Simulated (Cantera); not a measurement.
Input: 1 mol CF₄, 0.74 mol H₂, held at 330 Torr.

Equilibrium computed with Cantera from the NASA thermochemical tables; the gas is ideal and each condensed phase is pure. Candidate condensed phases: C, C₆H₆, C₇H₈, C₈H₁₈; 95 gas species. The tables' values for C₂F₄ are old estimates; treat these amounts as uncertain. Gases not in the tables: C₂F₆ and larger saturated fluorocarbons. Rates play no part. All values below are at 2775 K.

Base state: HF 0.507, CF₂ 0.269, F 0.175, CF₄ 0.0271, CF 0.0122, CF₃ 0.0101, H 0.000147, C₂F₂ 7.56e-5 (mole fractions); condensed: C(graphite).

Problem. What changes in the equilibrium state with this change: H₂ from 0.74 to 11 mol?

Solution. 
```csv
species,before,after
H₂,1.70e-6,0.599
HF,0.507,0.294
H,0.000147,0.0874
CF₂,0.269,2.56e-7
CF₄,0.0271,<1e-9
CF₃,0.0101,<1e-9
C₂H₂ (acetylene),5.21e-8,0.0184
F,0.175,0.000171
CF,0.0122,1.19e-5
C₄H₂,<1e-9,0.000234
C₂F₂,7.56e-5,<1e-9
"C(graphite), mol",0.0704,0.474
```
